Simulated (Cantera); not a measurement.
Charge: 1 mol CHF3, 0.56 mol CH4, at 1275 K and 5.40 Torr.

Cantera equilibrium calculation (NASA polynomials, part measured and part estimated; ideal gas, pure solids and liquids). Candidate condensed phases: C, C6H6, C7H8, C8H18; 95 gas species. Equilibrium is a limit: real reactors are often held back by kinetics, nucleation or transport.

Base state: HF 0.962, H2 0.0385 (mole fractions); condensed: C(graphite).

**Question.** What changes in the equilibrium state with this change: CH4 from 0.56 to 0.11 mol?

**Answer.** 
```csv
species,before,after
HF,0.962,0.787
CF4,<1e-9,0.213
H2,0.0385,2.04e-9
"C(graphite), mol",1.56,0.720
```
Gases not in the tables: C2F6 and larger saturated fluorocarbons.
